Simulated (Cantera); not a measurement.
Input (Python, Cantera):

```python
import numpy as np
import cantera as ct

gas = ct.Solution("gri30.yaml")
gas.TPX = 623, 94000, {'C2H4': 1, 'O2': 2.73, 'N2': 10.3}
flame = ct.FreeFlame(gas, width=0.042)
flame.set_refine_criteria(ratio=3, slope=0.08, curve=0.16)
flame.transport_model = "mixture-averaged"
flame.solve(loglevel=0, auto=True)
z, T = flame.grid, flame.T
thick = (T[-1] - T[0]) / np.gradient(T, z).max()
show = ['C2H4', 'O2', 'CH2CO', 'C2H', 'NO', 'CH2']
print(f"laminar burning velocity  {flame.velocity[0] * 100:.3f} cm/s")
print(f"burnt temperature         {T[-1]:.1f} K")
print(f"thermal thickness         {thick * 1e3:.4f} mm")
print(f"grid points               {len(z)}")
z0 = z[flame.heat_release_rate.argmax()]
print(f"{'z/mm':>9s}{'T/K':>9s}{'u/(m/s)':>9s}" + "".join(f"{s:>11s}" for s in show))
rows = []
for k in (-3, -2, -1.5, -1, -0.5, -0.25, 0, 0.25, 0.5, 1, 2, 4, 8):
    zz = z0 + k * thick
    rows.append([k * thick, np.interp(zz, z, T), np.interp(zz, z, flame.velocity),
                 *(np.interp(zz, z, flame.X[gas.species_index(s)]) for s in show)])
    print(f"{rows[-1][0] * 1e3:9.3f}{rows[-1][1]:9.1f}{rows[-1][2]:9.3f}" + "".join(f"{x:11.3e}" for x in rows[-1][3:]))
```

It prints:

```
laminar burning velocity  295.652 cm/s
burnt temperature         2529.3 K
thermal thickness         0.2408 mm
grid points               154
     z/mm      T/K  u/(m/s)       C2H4         O2      CH2CO        C2H         NO        CH2
   -0.722    623.0    2.957  7.126e-02  1.945e-01  3.969e-10  4.531e-24  3.301e-12  4.501e-18
   -0.482    623.1    2.960  7.121e-02  1.944e-01  1.221e-08  2.966e-21  6.558e-11  2.298e-15
   -0.361    623.9    2.967  7.111e-02  1.941e-01  1.735e-07  1.192e-18  5.797e-10  5.942e-13
   -0.241    634.4    3.028  7.063e-02  1.926e-01  4.951e-06  1.158e-15  8.631e-09  2.763e-10
   -0.120    870.5    4.226  6.083e-02  1.722e-01  4.856e-04  2.659e-10  3.797e-07  2.044e-06
   -0.060   1299.7    6.449  3.736e-02  1.315e-01  2.725e-03  2.332e-07  1.882e-06  2.810e-05
    0.000   1726.7    8.755  1.099e-02  8.445e-02  3.208e-03  7.376e-06  6.284e-06  1.108e-04
    0.060   1971.9   10.096  1.184e-03  5.208e-02  1.048e-03  1.216e-05  1.461e-05  1.025e-04
    0.120   2051.0   10.508  5.234e-05  3.609e-02  1.488e-04  2.274e-06  2.309e-05  1.892e-05
    0.241   2091.3   10.662  4.285e-08  2.563e-02  1.066e-06  7.200e-09  3.219e-05  9.052e-08
    0.482   2135.8   10.822  8.964e-13  2.108e-02  2.992e-10  4.879e-13  4.069e-05  1.887e-11
    0.963   2193.3   11.060  5.613e-19  1.883e-02  3.558e-15  1.417e-18  5.540e-05  2.559e-15
    1.926   2268.1   11.375  6.155e-24  1.673e-02  9.999e-18  4.084e-21  8.502e-05  2.078e-15
```

Model: GRI-Mech 3.0 (53 species, 325 reactions), integrated in Cantera. GRI-Mech 3.0 was tuned for natural gas; its chemistry of ethylene as a main component is partial and can be far from experiment. Burning velocities carry a grid error of a few per cent, more on coarse grids.
